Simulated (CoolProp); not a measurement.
A single-stage vapour-compression cycle with the fluid: evaporating at 311.15 K (dew point), condensing at 360.15 K (bubble point), superheat 2 K, subcooling 0 K, compressor efficiency 0.65, no pressure losses. The same conditions are run with several fluids, on thermodynamics alone (safety and materials aside).

Values from CoolProp's reference Helmholtz-energy equation of state of each fluid (n-perfluoropentane: Gao 2022; 1-butene: Lemmon 2005; R1336mzz(E): Akasaka 2023; R1233zd(E): Akasaka 2022; R1234ze(Z): Akasaka 2019; methanol: de Reuck 1993).

```
fluid               cooling COP  pressure ratio  discharge temperature (K)  refrigerating effect (kJ/kg)  volumetric capacity (kJ/m³)
------------------  -----------  --------------  -------------------------  ----------------------------  ---------------------------
n-perfluoropentane         2.16            4.11                      360.1                             …                          563
1-butene                   3.05            3.19                      370.2                           224                         2340
R1336mzz(E)                2.70            3.75                      360.2                          73.9                            …
R1233zd(E)                    …            3.84                      368.8                             …                         1340
R1234ze(Z)                    …               …                      372.3                           131                         1730
methanol                   3.62            7.15                      479.6                             …                          416
```

### Question
What belongs in the gaps?

### Answer

- n-perfluoropentane, refrigerating effect (kJ/kg): 34.4
- R1336mzz(E), volumetric capacity (kJ/m³): 1550
- R1233zd(E), cooling COP: 3.18
- R1233zd(E), refrigerating effect (kJ/kg): 123
- R1234ze(Z), cooling COP: 3.14
- R1234ze(Z), pressure ratio: 3.72
- methanol, refrigerating effect (kJ/kg): 1020

The compression ends wet for: n-perfluoropentane.
